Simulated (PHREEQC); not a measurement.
PHREEQC input (ion-association model, phreeqc.dat):

```
SOLUTION 1
  temp 15
  units mol/kgw
  pH 7 charge
  Cl 0.011
  S(6) 0.00925
  Fe(2) 0.00045
  Mg 0.0088
END
```

Output (species under 1e-10 mol/kgw left out):

```
Initial solution 1.

-----------------------------Solution composition------------------------------

	Elements           Molality       Moles

	Cl                1.100e-02   1.100e-02
	Fe(2)             4.500e-04   4.500e-04
	Mg                8.800e-03   8.800e-03
	S(6)              9.250e-03   9.250e-03

----------------------------Description of solution----------------------------

                                       pH  =   2.107      Charge balance
                                       pe  =   4.000
    Specific Conductance (µS/cm,  15°C)  = 3843
                        Density (g/cm³)  =   1.00042
                               Volume (L)  =   1.00111
                        Activity of water  =   0.999
                 Ionic strength (mol/kgw)  =   3.648e-02
                       Mass of water (kg)  =   1.000e+00
                 Total alkalinity (eq/kg)  =  -1.100e-02
                       Temperature (°C)  =  15.00
                  Electrical balance (eq)  =   3.123e-17
 Percent error, 100*(Cat-|An|)/(Cat+|An|)  =   0.00
                               Iterations  =  10
                                  Total H  = 1.110234e+02
                                  Total O  = 5.554322e+01

----------------------------Distribution of species----------------------------

                                               Log       Log       Log    mole V
   Species          Molality    Activity  Molality  Activity     Gamma  cm³/mol

   H+              8.995e-03   7.810e-03    -2.046    -2.107    -0.061      0.00
   H2O             5.551e+01   9.994e-01     1.744    -0.000     0.000     18.03
Cl            1.100e-02
   Cl-             1.100e-02   9.200e-03    -1.959    -2.036    -0.077     17.81
   FeCl+           2.904e-06   2.444e-06    -5.537    -5.612    -0.075     (0)
Fe(2)         4.500e-04
   Fe+2            3.657e-04   1.925e-04    -3.437    -3.716    -0.279    -22.46
   FeSO4           7.674e-05   7.739e-05    -4.115    -4.111     0.004     31.17
   FeHSO4+         4.629e-06   3.895e-06    -5.335    -5.409    -0.075     (0)
   FeCl+           2.904e-06   2.444e-06    -5.537    -5.612    -0.075     (0)
Mg            8.800e-03
   Mg+2            7.003e-03   3.692e-03    -2.155    -2.433    -0.278    -21.04
   MgSO4           1.797e-03   1.812e-03    -2.746    -2.742     0.004      5.40
S(6)          9.250e-03
   SO4-2           5.371e-03   2.732e-03    -2.270    -2.563    -0.294     13.44
   HSO4-           2.001e-03   1.683e-03    -2.699    -2.774    -0.075     39.59
   MgSO4           1.797e-03   1.812e-03    -2.746    -2.742     0.004      5.40
   FeSO4           7.674e-05   7.739e-05    -4.115    -4.111     0.004     31.17
   FeHSO4+         4.629e-06   3.895e-06    -5.335    -5.409    -0.075     (0)

------------------------------Saturation indices-------------------------------

  Phase               SI** log IAP   log K(288 K,   1 atm)

  H2(g)           -12.25    -15.32   -3.07  H2
  H2O(g)           -1.77     -0.00    1.77  H2O
  Melanterite      -3.94     -6.28   -2.34  FeSO4:7H2O
  O2(g)           -62.27    -65.08   -2.81  O2

**For a gas, SI = log10(fugacity). Fugacity = pressure * phi / 1 atm.
  For ideal gases, phi = 1.
```

No solid was allowed to form. Rows of some solids may be left out of the saturation table. The pe isn't typed and stays at its default of 4, so the indices of metals, sulfur and redox gases mean little. Solids whose constants lack an enthalpy keep their 25 °C log K in the table.
